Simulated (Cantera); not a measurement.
Input (Python, Cantera) and output of one run.

```python
import numpy as np
import cantera as ct

gas_names = """
    H H2 N NH NH2 NH3 N2 N2H2 N2H4 Ti
""".split()
cond_names = """
    Ti(a) Ti(b) Ti(L) TiN(s) TiN(L)
""".split()


# ... load() reads the species with a 1 bar reference pressure and builds the phases ...
atoms = {
    'Ti': {'Ti': 1},
    'NH3': {'N': 1, 'H': 3},
    'H2': {'H': 2},
}
top_T = {}  # K; cautious upper limits of use, not melting points


# ... equilibrate(T, P, feed) seeds the gas with the atoms and calls Mixture.equilibrate('TP', solver="vcs", rtol=1e-11, max_steps=5000) ...
results = []
feed = {'Ti': 1, 'NH3': 0.1, 'H2': 4.4}  # mol
T = 1123.15  # K
P = 39000  # Pa
mix = equilibrate(T, P, feed)
results.append((T, P, feed, dict(zip(mix.species_names, mix.species_moles))))
print(gas.report(threshold=0.0001))
for i in range(1, mix.n_phases):
    print(f"{mix.phase(i).name:16s} {mix.phase_moles(i):12.5e} mol")
```

Result:

```
       temperature   1123.2 K
          pressure   39000 Pa
           density   0.0084194 kg/m^3
  mean mol. weight   2.016 kg/kmol
   phase of matter   gas

                          1 kg             1 kmol
                     ---------------   ---------------
          enthalpy        1.2122e+07        2.4437e+07  J
   internal energy        7.4894e+06        1.5099e+07  J
           entropy             88096         1.776e+05  J/K
    Gibbs function       -8.6823e+07       -1.7504e+08  J
 heat capacity c_p             15249             30741  J/K
 heat capacity c_v             11124             22427  J/K

                      mass frac. Y      mole frac. X     chem. pot. / RT
                     ---------------   ---------------   ---------------
                H2                 1                 1           -18.744
     [   +9 minor]        3.4206e-08        6.8412e-08

Ti(a)             9.00000e-01 mol
TiN(s)            1.00000e-01 mol
```

These are equilibrium values from Cantera (NASA tables, ideal gas, pure condensed phases), not measurements of a reactor. Mutual solubility and eutectic melting of coexisting phases are not modelled. TiN: taken at fixed stoichiometry. Condensed phases not in the tables: Ti2N, N, O or C dissolved in the metal.
